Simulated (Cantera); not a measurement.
A closed system holds: 1 mol Ti(NMe2)4, 0.094 mol C3H8, 4.3 mol N2, at 4400 Pa.

Equilibrium computed with Cantera from the NASA thermochemical tables; the gas is ideal and each condensed phase is pure. Candidate condensed phases: C, C6H6, C7H8, C8H18, Ti, TiC, TiN; 93 gas species. The feed counts by its element totals alone. TiN, TiC: taken at fixed stoichiometry. Condensed phases not in the tables: solid solutions among these carbides, nitrides and lower oxides. Equilibrium is a limit: real reactors are often held back by kinetics, nucleation or transport.

x: gas mole fraction; n: condensed amount in mol.

```json
[
 {"T (K)": "1075", "x H2": "0.680", "x N2": "0.319", "x HCN": "7.39e-6", "x CH4": "0.000917", "n C(graphite)": "8.27", "n TiN(s)": "1.00", "n TiC(s)": "0"},
 {"T (K)": "1125", "x H2": "0.680", "x N2": "0.319", "x HCN": "1.43e-5", "x CH4": "0.000587", "n C(graphite)": "8.27", "n TiN(s)": "1.00", "n TiC(s)": "0"},
 {"T (K)": "1175", "x H2": "0.680", "x N2": "0.319", "x HCN": "___", "x CH4": "___", "n C(graphite)": "8.27", "n TiN(s)": "1.00", "n TiC(s)": "0"},
 {"T (K)": "1225", "x H2": "0.681", "x N2": "0.319", "x HCN": "4.56e-5", "x CH4": "0.000268", "n C(graphite)": "8.28", "n TiN(s)": "1.00", "n TiC(s)": "0"},
 {"T (K)": "1275", "x H2": "0.681", "x N2": "0.319", "x HCN": "7.59e-5", "x CH4": "0.000189", "n C(graphite)": "8.28", "n TiN(s)": "1.00", "n TiC(s)": "0"},
 {"T (K)": "1325", "x H2": "0.681", "x N2": "0.319", "x HCN": "0.000122", "x CH4": "0.000137", "n C(graphite)": "8.28", "n TiN(s)": "1.00", "n TiC(s)": "0"},
 {"T (K)": "1375", "x H2": "0.681", "x N2": "0.319", "x HCN": "0.000188", "x CH4": "0.000101", "n C(graphite)": "8.28", "n TiN(s)": "1.00", "n TiC(s)": "0"},
 {"T (K)": "1425", "x H2": "0.681", "x N2": "0.319", "x HCN": "0.000282", "x CH4": "7.68e-5", "n C(graphite)": "8.28", "n TiN(s)": "1.00", "n TiC(s)": "0"},
 {"T (K)": "1475", "x H2": "0.681", "x N2": "0.319", "x HCN": "0.000412", "x CH4": "5.92e-5", "n C(graphite)": "8.27", "n TiN(s)": "1.00", "n TiC(s)": "0"},
 {"T (K)": "1525", "x H2": "0.680", "x N2": "0.319", "x HCN": "0.000586", "x CH4": "4.65e-5", "n C(graphite)": "8.27", "n TiN(s)": "1.00", "n TiC(s)": "0"},
 {"T (K)": "1575", "x H2": "0.662", "x N2": "0.337", "x HCN": "0.000826", "x CH4": "3.51e-5", "n C(graphite)": "7.27", "n TiN(s)": "0", "n TiC(s)": "1.00"},
 {"T (K)": "1625", "x H2": "0.662", "x N2": "0.337", "x HCN": "___", "x CH4": "___", "n C(graphite)": "7.26", "n TiN(s)": "0", "n TiC(s)": "1.00"},
 {"T (K)": "1675", "x H2": "0.661", "x N2": "0.336", "x HCN": "0.00150", "x CH4": "2.32e-5", "n C(graphite)": "7.25", "n TiN(s)": "0", "n TiC(s)": "1.00"}
]
```

Q: Complete the blanks.

A: 
- 1175, x HCN: 2.62e-5
- 1175, x CH4: 0.000390
- 1625, x HCN: 0.00113
- 1625, x CH4: 2.83e-5
